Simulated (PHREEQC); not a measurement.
PHREEQC input (ion-association model, wateq4f.dat):

```
SOLUTION 1
  temp 25
  units mol/kgw
  pH 7 charge
  Cl 0.1798
  Ni 0.0049
  Na 0.17
  S(6) 0.0056
END
```

Output:

```
Initial solution 1.

-----------------------------Solution composition------------------------------

	Elements           Molality       Moles

	Cl                1.798e-01   1.798e-01
	Na                1.700e-01   1.700e-01
	Ni                4.900e-03   4.900e-03
	S(6)              5.600e-03   5.600e-03

----------------------------Description of solution----------------------------

                                       pH  =   2.093      Charge balance
                                       pe  =   4.000
                        Activity of water  =   0.994
                 Ionic strength (mol/kgw)  =   1.951e-01
                       Mass of water (kg)  =   1.000e+00
                 Total alkalinity (eq/kg)  =  -1.120e-02
                       Temperature (°C)  =  25.00
                  Electrical balance (eq)  =   1.214e-17
 Percent error, 100*(Cat-|An|)/(Cat+|An|)  =   0.00
                               Iterations  =  10
                                  Total H  = 1.110236e+02
                                  Total O  = 5.552862e+01

----------------------------Distribution of species----------------------------

                                               Log       Log       Log    mole V
   Species          Molality    Activity  Molality  Activity     Gamma  cm³/mol

   H+              1.011e-02   8.076e-03    -1.995    -2.093    -0.098      0.00
   OH-             1.738e-12   1.232e-12   -11.760   -11.909    -0.149     (0)
   H2O             5.551e+01   9.937e-01     1.744    -0.003     0.000     18.07
Cl            1.798e-01
   Cl-             1.789e-01   1.277e-01    -0.747    -0.894    -0.146     (0)
   NiCl+           5.305e-04   3.966e-04    -3.275    -3.402    -0.126     (0)
   NiCl2           1.758e-04   1.839e-04    -3.755    -3.736     0.020     (0)
H(0)          8.829e-16
   H2              4.415e-16   4.617e-16   -15.355   -15.336     0.020     (0)
Na            1.700e-01
   Na+             1.691e-01   1.260e-01    -0.772    -0.900    -0.128     (0)
   NaSO4-          8.540e-04   6.385e-04    -3.069    -3.195    -0.126     (0)
Ni            4.900e-03
   Ni+2            3.961e-03   1.236e-03    -2.402    -2.908    -0.506     (0)
   NiCl+           5.305e-04   3.966e-04    -3.275    -3.402    -0.126     (0)
   NiSO4           2.330e-04   2.437e-04    -3.633    -3.613     0.020     (0)
   NiCl2           1.758e-04   1.839e-04    -3.755    -3.736     0.020     (0)
   Ni(SO4)2-2      4.240e-08   1.323e-08    -7.373    -7.878    -0.506     (0)
   NiOH+           2.809e-11   2.100e-11   -10.551   -10.678    -0.126     (0)
   Ni(OH)2         1.790e-18   1.872e-18   -17.747   -17.728     0.020     (0)
   Ni(OH)3-        3.081e-27   2.303e-27   -26.511   -26.638    -0.126     (0)
O(0)          0.000e+00
   O2              0.000e+00   0.000e+00   -61.734   -61.714     0.020     (0)
S(6)          5.600e-03
   SO4-2           3.426e-03   1.011e-03    -2.465    -2.995    -0.530     (0)
   HSO4-           1.087e-03   7.939e-04    -2.964    -3.100    -0.136     (0)
   NaSO4-          8.540e-04   6.385e-04    -3.069    -3.195    -0.126     (0)
   NiSO4           2.330e-04   2.437e-04    -3.633    -3.613     0.020     (0)
   Ni(SO4)2-2      4.240e-08   1.323e-08    -7.373    -7.878    -0.506     (0)

------------------------------Saturation indices-------------------------------

  Phase               SI** log IAP   log K(298 K,   1 atm)

  Bunsenite       -11.17      1.28   12.45  NiO
  H2(g)           -12.19    -15.34   -3.15  H2
  H2O(g)           -1.51     -0.00    1.51  H2O
  Halite           -3.38     -1.79    1.58  NaCl
  Mirabilite       -3.71     -4.82   -1.11  Na2SO4:10H2O
  Morenosite       -3.56     -5.92   -2.36  NiSO4:7H2O
  Ni(OH)2          -9.53      1.27   10.80  Ni(OH)2
  Ni4(OH)6SO4     -34.09     -2.09   32.00  Ni4(OH)6SO4
  O2(g)           -58.82    -61.71   -2.89  O2
  Retgersite       -3.88     -5.92   -2.04  NiSO4:6H2O
  Thenardite       -4.62     -4.79   -0.18  Na2SO4

**For a gas, SI = log10(fugacity). Fugacity = pressure * phi / 1 atm.
  For ideal gases, phi = 1.
```

No solid was allowed to form. Complexes and solids missing from the database can't appear. Rows of some solids may be left out of the saturation table. The pe isn't typed and stays at its default of 4, so the indices of metals, sulfur and redox gases mean little.
